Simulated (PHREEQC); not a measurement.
0.79 g of hydrous ferric oxide (600 m²/g; 0.2 weak and 0.005 strong sites per Fe, Dzombak-Morel constants, diffuse double layer) in 1 kg of water with 0.001 mol/kgw of an inert sodium salt and 0.0018 mol/kgw CuSO4 and 2e-05 mol/kgw Na2SO4, at 25 °C; the pH is set by adding NaOH or the inert anion's acid. O2 is buffered at 0.21 atm. The system is closed to CO2. Precipitation was switched off in this run.

The series has 17 steps of pH, from 3 to 9.

Equilibrium calculation in PHREEQC: ion-association model, wateq4f.dat.

### Question
Near which pH is half of the Cu sorbed, and on which side is more sorbed?

### Answer
Near pH 5.3, with more sorbed at higher pH.

Along this series the solution becomes supersaturated in solids that the run did not let form, among them Tenorite, Brochantite, Antlerite. The database's constant for dissolved Cu(OH)2 is higher than later reviews accept. The oxide is taken as insoluble; below pH 4 it would dissolve.
